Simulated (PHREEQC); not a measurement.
Predominance of Fe at 10 °C: total Fe 0.002 mol/kgw, in an inert sodium salt; pH is set by adding NaOH or an inert acid, and the ionic strength runs from 0.0083 to 0.54 mol/kgw over the map. No CO2 enters from the air. The second axis is log10 of total S(6) in mol/kgw; Fe is present as Fe(3), under 0.21 atm of O2. The run lets Goethite, Jarosite-Na precipitate or redissolve, and no other solid.  Each point names the form that holds most of the Fe.

The numbers come from PHREEQC with the ion-association model, wateq4f.dat.

```
log total S(6) | pH from 1 to 9 in steps of 0.5
  -0.9 | ccaaaaaaaaaaaaaaa
 -1.23 | ccaaaaaaaaaaaaaaa
 -1.57 | caaaaaaaaaaaaaaaa
  -1.9 | caaaaaaaaaaaaaaaa
 -2.23 | baaaaaaaaaaaaaaaa
 -2.57 | baaaaaaaaaaaaaaaa
  -2.9 | baaaaaaaaaaaaaaaa
 -3.23 | baaaaaaaaaaaaaaaa
 -3.57 | baaaaaaaaaaaaaaaa
  -3.9 | baaaaaaaaaaaaaaaa
 -4.23 | baaaaaaaaaaaaaaaa
 -4.57 | baaaaaaaaaaaaaaaa
  -4.9 | baaaaaaaaaaaaaaaa
```

Key: a = Goethite (solid), b = Fe+3, c = FeSO4+.

Phases and species missing from the database can't appear, and slow reactions may keep a real system off this map. Constants without temperature data keep their 25 °C values here.
